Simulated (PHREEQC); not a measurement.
1 kg of water holding 0.031 mol/kgw NaCl, 0.043 mol/kgw KCl and 0.0074 mol/kgw H3BO3 is evaporated at 30 °C; the solids stay in contact with the brine. No CO2 enters from the air. Only these solids could form: Halite, Sylvite, Borax, Boric_acid,s, KB5O8:4H2O, K2B4O7:4H2O, NaBO2:4H2O, NaB5O8:5H2O, Teepleite.

The series has 28 steps of water left (kg), from 1 to 0.005012.

Model: Pitzer model, pitzer.dat, run in PHREEQC.

Which solids form, in which order, and at which step of the series does each first stand?

Sylvite from water left = 0.01099 kg (pH 3.30); Halite from water left = 0.006093 kg (pH 2.48); Boric_acid,s from water left = 0.005012 kg (pH 2.45).
